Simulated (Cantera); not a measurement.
Cantera with NASA thermochemical tables; ideal gases at 1 bar, condensed phases pure. Values are per mole of reaction as written; species without (g) are pure solids or liquids, kept so even where they would boil at 1 bar. TiN: taken at fixed stoichiometry.

### Question
Between 300 and 548 K, where is each reaction favourable under standard conditions?
- H₂(g) + TiCl₂ → 2 HCl(g) + Ti
- 2 TiN + 6 NH₄Cl + Cl₂(g) → 8 NH₃(g) + 2 TiCl₄

### Answer
- H₂(g) + TiCl₂ → 2 HCl(g) + Ti: ΔG° is 275 kJ at 300 K and 230 kJ at 548 K; it stays positive (K < 1). ΔH° is 326 kJ and ΔS° 176 J/K at 548 K.
- 2 TiN + 6 NH₄Cl + Cl₂(g) → 8 NH₃(g) + 2 TiCl₄: ΔG° is 229 kJ at 300 K and -54 kJ at 548 K; it changes sign between 498 and 523 K. ΔH° is 540 kJ and ΔS° 1084 J/K at 548 K.
